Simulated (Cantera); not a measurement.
Ignition delay

Mixture: C2H4 : O2 : N2 = 1 : 5.45 : 20.5 (molar parts), at 5.00 bar, adiabatic and at constant pressure. Ignition delay is the time to a rise of 400 K.

Model: GRI-Mech 3.0 (53 species, 325 reactions), integrated in Cantera. GRI-Mech 3.0 was tuned for natural gas; its chemistry of ethylene as a main component is partial and can be far from experiment.

```json
[
 {"T0 (K)": "1125", "delay (ms)": "5.08"},
 {"T0 (K)": "1200", "delay (ms)": "0.693"},
 {"T0 (K)": "1275", "delay (ms)": "0.120"},
 {"T0 (K)": "1350", "delay (ms)": "0.0342"},
 {"T0 (K)": "1425", "delay (ms)": "0.0170"},
 {"T0 (K)": "1500", "delay (ms)": "0.0106"},
 {"T0 (K)": "1575", "delay (ms)": "0.00737"},
 {"T0 (K)": "1650", "delay (ms)": "0.00546"},
 {"T0 (K)": "1725", "delay (ms)": "0.00423"},
 {"T0 (K)": "1800", "delay (ms)": "0.00337"}
]
```

The apparent activation energy between 1650 and 1800 K is 79 kJ/mol.
